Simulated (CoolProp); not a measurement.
The fluid at 298.15 K and 0.00884 MPa is compressed adiabatically to 0.0688 MPa with isentropic efficiency 0.9. The same conditions are run with several fluids, on thermodynamics alone (safety and materials aside).

The numbers come from the reference Helmholtz-energy equation of state of each fluid (acetone: Lemmon 2006; R124: de Vries 1995; 1-butene: Lemmon 2005; tetrahydrofuran: Fiedler 2023; R123: Younglove 1994) in CoolProp.

| fluid | work (kJ/kg) | final temperature (K) | final density (kg/m³) |
|---|---|---|---|
| acetone | [?] | 376.8 | 1.30 |
| R124 | 44.9 | [?] | 3.19 |
| 1-butene | 110 | 365.9 | [?] |
| tetrahydrofuran | 86.4 | 370.7 | 1.63 |
| R123 | 39.8 | 355.8 | [?] |

Q: Some entries are withheld; supply them.

A: 
- acetone, work (kJ/kg): 108
- R124, final temperature (K): 357.4
- 1-butene, final density (kg/m³): 1.28
- R123, final density (kg/m³): 3.61
